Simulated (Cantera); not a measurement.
Input (Python, Cantera) and output of one run.

```python
import numpy as np
import cantera as ct

gas_names = """
    C CCL CCL2 CCL3 CCL4 CH CHCL CHCL3 CH2 CH2CL2 CH3 CH3CL CH4 C2 C2CL2 C2CL4 C2CL6 C2H C2HCL
    C2H2,acetylene C2H2,vinylidene C2H3,vinyl C2H4 C2H5 C2H6 C3 C3H3,propargyl C3H4,allene C3H4,propyne
    C3H4,cyclo- C3H5,allyl C3H6,propylene C3H6,cyclo- C3H7,n-propyl C3H7,i-propyl C3H8 C4 C4H2
    C4H4,1,3-cyclo- C4H6,butadiene C4H6,2-butyne C4H6,cyclo- C4H8,1-butene C4H8,cis2-buten
    C4H8,tr2-butene C4H8,isobutene C4H8,cyclo- C4H9,n-butyl C4H9,i-butyl C4H9,s-butyl C4H9,t-butyl
    C4H10,isobutane C4H10,n-butane C5 C5H6,1,3cyclo- C5H8,cyclo- C5H10,1-pentene C5H10,cyclo-
    C5H11,pentyl C5H11,t-pentyl C5H12,n-pentane C5H12,i-pentane CH3C(CH3)2CH3 C6H2 C6H5,phenyl C6H6
    C6H10,cyclo- C6H12,1-hexene C6H12,cyclo- C6H13,n-hexyl C7H7,benzyl C7H8 C7H14,1-heptene
    C7H15,n-heptyl C7H16,n-heptane C8H8,styrene C8H10,ethylbenz C8H16,1-octene C8H17,n-octyl
    C8H18,isooctane C8H18,n-octane C9H19,n-nonyl C10H8,naphthale C10H21,n-decyl C12H9,o-bipheny
    C12H10,bipheny CL CL2 H HCL H2 Si SiC SiC2 SiC4H12 SiCL SiCL2 SiCL3 SiCL4 SiH SiHCL3 SiH2 SiH2CL2
    SiH3 SiH3CL SiH4 Si2 Si2C Si3
""".split()
cond_names = """
    C(gr) C6H6(L) C7H8(L) C8H18(L),n-octa Si(cr) Si(L) SiC(b)
""".split()


def load(file, names, dense=False):
    # The tables refer to 1 bar. Condensed volumes are neglected.
    table = {s.name: s for s in ct.Species.list_from_file(file)}
    out = []
    for n in names:
        d = dict(table[n].input_data)
        d["thermo"] = dict(d["thermo"], **{"reference-pressure": 1e5})
        if dense:
            d["equation-of-state"] = {"model": "constant-volume", "density": "1e6 g/cm^3"}
        out.append(ct.Species.from_dict(d))
    return out


gas = ct.Solution(thermo="ideal-gas", species=load("nasa_gas.yaml", gas_names))
cond = {s.name: ct.Solution(thermo="fixed-stoichiometry", species=[s], name=s.name)
        for s in load("nasa_condensed.yaml", cond_names, dense=True)}
atoms = {
    '(CH3)2SiCl2': {'C': 2, 'H': 6, 'Si': 1, 'CL': 2},
    'CH4': {'C': 1, 'H': 4},
    'H2': {'H': 2},
    'C2H2': {'C': 2, 'H': 2},
}
top_T = {'C(gr)': 4500, 'SiC(b)': 3050}  # K; cautious upper limits of use, not melting points


def equilibrate(T, P, feed):
    n = {}
    for name, mol in feed.items():
        for a, k in atoms[name].items():
            n[a] = n.get(a, 0.0) + k * mol
    gas.TPX = T, P, n
    mass = sum(n.values()) * gas.mean_molecular_weight
    gas.equilibrate("TP")
    valid = [c for c in cond.values() if c.min_temp <= T <= top_T.get(c.name, c.max_temp)]
    mix = ct.Mixture([(gas, mass / gas.mean_molecular_weight)] + [(c, 0.0) for c in valid])
    mix.T, mix.P = T, P
    mix.equilibrate("TP", solver="vcs", rtol=1e-11, max_steps=5000)
    return mix


results = []
feed = {'(CH3)2SiCl2': 1, 'CH4': 2.2, 'H2': 150, 'C2H2': 0.017}  # mol
P = 133.322  # Pa
for T in [975, 1125, 1275, 1425, 1575, 1725, 1875, 2025]:
    mix = equilibrate(T, P, feed)
    results.append((T, P, feed, dict(zip(mix.species_names, mix.species_moles))))

top = {s: max(r[3][s] / sum(r[3][g] for g in gas_names) for r in results) for s in gas_names}
cols = sorted((s for s in top if top[s] > 1e-05), key=lambda s: -top[s])[:9]
seen = [c for c in cond_names if any(r[3].get(c, 0) > 1e-12 for r in results)]
print("log10 of partial pressures in bar; condensed amounts in mol")
print(f"{'T/K':>10s}" + "".join(f"{s[:9]:>10s}" for s in cols + seen))
for T, P, feed, n in results:
    ng = sum(n[g] for g in gas_names)
    print(f"{T:10.4g}" + "".join(f"{np.log10(max(n[s] / ng * P / 1e5, 1e-99)):10.3f}" for s in cols)
          + "".join(f"{n.get(c, 0):10.4g}" for c in seen))
```

Output:

```
log10 of partial pressures in bar; condensed amounts in mol
       T/K        H2         H       HCL        Si C2H2,acet        CL       CH4      SiC2      Si2C     C(gr)    SiC(b)
       975    -2.881   -10.382    -4.774   -19.858   -12.125   -12.301    -6.662   -25.663   -25.504     3.208         1
      1125    -2.881    -8.793    -4.774   -16.140   -10.519   -10.737    -7.301   -20.776   -20.695     3.228    0.9999
      1275    -2.881    -7.573    -4.774   -13.301    -9.296    -9.537    -7.794   -17.049   -17.032     3.232    0.9998
      1425    -2.881    -6.606    -4.774   -11.064    -8.334    -8.587    -8.185   -14.116   -14.152     3.233    0.9996
      1575    -2.881    -5.822    -4.775    -9.257    -7.557    -7.816    -8.503   -11.750   -11.831     3.228    0.9991
      1725    -2.883    -5.173    -4.777    -7.767    -6.918    -7.178    -8.766    -9.802    -9.922     3.209    0.9962
      1875    -2.889    -4.628    -4.785    -6.518    -6.388    -6.645    -8.995    -8.172    -8.326     3.176    0.9569
      2025    -2.905    -4.168    -4.806    -5.456    -5.949    -6.199    -9.211    -6.789    -6.973     3.398    0.5066
```

Cantera equilibrium calculation (NASA polynomials, part measured and part estimated; ideal gas, pure solids and liquids). The feed counts by its element totals alone. The tables' values for SiCl are old estimates; treat these amounts as uncertain.
